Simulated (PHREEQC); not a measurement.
Part of a PHREEQC output (ion-association model, wateq4f.dat) (species under 1e-09 mol/kgw left out):

```
Initial solution 1.

-----------------------------Solution composition------------------------------

	Elements           Molality       Moles

	B                 1.400e-01   1.400e-01
	F                 7.706e-01   7.706e-01
	N(5)              1.000e-02   1.000e-02
	Si                1.000e-04   1.000e-04

----------------------------Description of solution----------------------------

                                       pH  =   0.912      Charge balance
                                       pe  =   4.000
                        Activity of water  =   0.992
                 Ionic strength (mol/kgw)  =   1.517e-01
                       Mass of water (kg)  =   1.000e+00
                 Total alkalinity (eq/kg)  =  -7.806e-01
                       Temperature (°C)  =  25.00
                  Electrical balance (eq)  =   1.180e-16
 Percent error, 100*(Cat-|An|)/(Cat+|An|)  =   0.00
                               Iterations  =  20
                                  Total H  = 1.113734e+02
                                  Total O  = 5.553662e+01

----------------------------Distribution of species----------------------------

                                               Log       Log       Log    mole V
   Species          Molality    Activity  Molality  Activity     Gamma  cm³/mol

   H+              1.516e-01   1.226e-01    -0.819    -0.912    -0.092      0.00
   H2O             5.551e+01   9.920e-01     1.744    -0.003     0.000     18.07
B             1.400e-01
   BF4-            1.396e-01   9.871e-02    -0.855    -1.006    -0.151     (0)
   BF3OH-          3.950e-04   2.793e-04    -3.403    -3.554    -0.151     (0)
   BF2(OH)2-       4.152e-06   2.936e-06    -5.382    -5.532    -0.151     (0)
   H3BO3           1.091e-06   1.130e-06    -5.962    -5.947     0.015     (0)
F             7.706e-01
   BF4-            1.396e-01   9.871e-02    -0.855    -1.006    -0.151     (0)
   HF              1.246e-01   1.291e-01    -0.904    -0.889     0.015     (0)
   H2F2            4.192e-02   4.342e-02    -1.378    -1.362     0.015     (0)
   F-              9.629e-04   7.020e-04    -3.016    -3.154    -0.137     (0)
   HF2-            4.769e-04   3.477e-04    -3.322    -3.459    -0.137     (0)
   BF3OH-          3.950e-04   2.793e-04    -3.403    -3.554    -0.151     (0)
   SiF6-2          1.000e-04   3.276e-05    -4.000    -4.485    -0.485     (0)
   BF2(OH)2-       4.152e-06   2.936e-06    -5.382    -5.532    -0.151     (0)
N(5)          1.000e-02
   NO3-            1.000e-02   7.185e-03    -2.000    -2.144    -0.144     (0)
Si            1.000e-04
   SiF6-2          1.000e-04   3.276e-05    -4.000    -4.485    -0.485     (0)

------------------------------Saturation indices-------------------------------

  Phase               SI** log IAP   log K(298 K,   1 atm)

  Chalcedony       -8.55    -12.10   -3.55  SiO2
  Cristobalite     -8.52    -12.10   -3.59  SiO2
  H2(g)            -9.82    -12.97   -3.15  H2
  H2O(g)           -1.51     -0.00    1.51  H2O
  O2(g)           -63.55    -66.44   -2.89  O2
  Quartz           -8.12    -12.10   -3.98  SiO2
  Silicagel        -9.09    -12.10   -3.02  SiO2
  SiO2(a)          -9.39    -12.10   -2.71  SiO2

**For a gas, SI = log10(fugacity). Fugacity = pressure * phi / 1 atm.
  For ideal gases, phi = 1.
```

What share of the F does its main species hold, and what mean charge does dissolved F carry?

BF4- holds 72 % of the F; over all its species the charge per F is -0.18.

Precipitation was switched off in this run. wateq4f.dat counts part of the HF as a dimer, H2F2, which phreeqc.dat doesn't know; its constant is uncertain. SiF6-2 is the database's only silicon fluoride. Real BF4- forms and hydrolyses slowly; the run takes it at equilibrium. Rows of some solids may be left out of the saturation table. The pe isn't typed and stays at its default of 4, so the indices of metals, sulfur and redox gases mean little.
